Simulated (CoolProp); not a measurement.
The fluid at 293.15 K and 17 MPa is throttled through a valve to 2.39 MPa with no heat exchange. The same conditions are run with several fluids, on thermodynamics alone (safety and materials aside).

Computed with CoolProp (reference Helmholtz-energy equation of state of each fluid (acetone: Lemmon 2006; R1336mzz(Z): McLinden 2020; hydrogen chloride: Thol 2018; octamethyltrisiloxane (MDM): Thol 2017; R1123: Akasaka 2020)).

Question: Rank acetone, R1336mzz(Z), hydrogen chloride, octamethyltrisiloxane (MDM), R1123 by temperature change (K), highest first.

Answer: octamethyltrisiloxane (MDM) (+6.7), acetone (+5.3), R1336mzz(Z) (+4.5), R1123 (-1.2), hydrogen chloride (-23.0)

```csv
fluid,final phase,final density (kg/m³)
acetone,liquid,787
R1336mzz(Z),liquid,1370
hydrogen chloride,"two-phase, vapour fraction 0.131",287
octamethyltrisiloxane (MDM),liquid,817
R1123,liquid,1040
```
